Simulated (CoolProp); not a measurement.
A single-stage vapour-compression cycle with R1234ze(Z): evaporating at 328.15 K (dew point), condensing at 360.15 K (bubble point), superheat 5 K, subcooling 0 K, compressor efficiency 0.6, no pressure losses. Each further row changes one setting.

Model: reference Helmholtz-energy equation of state, Akasaka 2019, in CoolProp.

```json
[
 {"case": "as stated", "cooling COP": "5.12", "pressure ratio": "2.25", "discharge temperature (K)": "372.8", "refrigerating effect (kJ/kg)": "145", "volumetric capacity (kJ/m³)": "3080"},
 {"case": "evaporating temperature 333.15 K", "cooling COP": "6.30", "pressure ratio": "1.96", "discharge temperature (K)": "371.4", "refrigerating effect (kJ/kg)": "148", "volumetric capacity (kJ/m³)": "3610"},
 {"case": "condensing temperature 355.15 K", "cooling COP": "6.27", "pressure ratio": "2.00", "discharge temperature (K)": "367.0", "refrigerating effect (kJ/kg)": "152", "volumetric capacity (kJ/m³)": "3240"},
 {"case": "subcooling 5 K", "cooling COP": "5.38", "pressure ratio": "2.25", "discharge temperature (K)": "372.8", "refrigerating effect (kJ/kg)": "153", "volumetric capacity (kJ/m³)": "3240"},
 {"case": "superheat 15 K", "cooling COP": "5.20", "pressure ratio": "2.25", "discharge temperature (K)": "382.9", "refrigerating effect (kJ/kg)": "155", "volumetric capacity (kJ/m³)": "3150"},
 {"case": "compressor efficiency 0.5", "cooling COP": "4.26", "pressure ratio": "2.25", "discharge temperature (K)": "377.7", "refrigerating effect (kJ/kg)": "145", "volumetric capacity (kJ/m³)": "3080"}
]
```
